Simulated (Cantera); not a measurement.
A perfectly stirred reactor is fed with C2H6 : O2 : N2 = 1 : 2.19 : 8.22 (molar parts), equivalence ratio 1.6, at 5.00 bar; it is adiabatic with a 548 K inlet, and is followed from long to short residence time, starting on the burning branch (τ in s: 0.045, 0.016, 0.006, 0.0022, 0.00081, 0.0003, 0.00011, 4e-05, 1.5e-05, 5.4e-06).

Computed with Cantera and GRI-Mech 3.0 (53 species, 325 reactions).

Question: Predict: blow-out, bracketed by the residence times tried; x(C2H6) at τ = 45.0 ms; x(O2) at τ = 45.0 ms; x(OH) at τ = 45.0 ms; x(HO2) at τ = 45.0 ms; x(CO2) at τ = 45.0 ms; x(C2H6) at τ = 0.300 ms; x(O2) at τ = 0.300 ms; x(OH) at τ = 0.300 ms; x(HO2) at τ = 0.300 ms; x(CO2) at τ = 0.300 ms.

Answer: 
```
Quantity                                                                        Value
------------------------------------------------  -----------------------------------
blow-out, bracketed by the residence times tried  burning at 0.110 ms, out at 40.0 µs
x(C2H6) at τ = 45.0 ms                                                        1.20e-6
x(O2) at τ = 45.0 ms                                                         0.000107
x(OH) at τ = 45.0 ms                                                          8.64e-5
x(HO2) at τ = 45.0 ms                                                         3.49e-8
x(CO2) at τ = 45.0 ms                                                          0.0394
x(C2H6) at τ = 0.300 ms                                                      0.000154
x(O2) at τ = 0.300 ms                                                         0.00599
x(OH) at τ = 0.300 ms                                                        0.000289
x(HO2) at τ = 0.300 ms                                                        4.66e-6
x(CO2) at τ = 0.300 ms                                                         0.0391
```
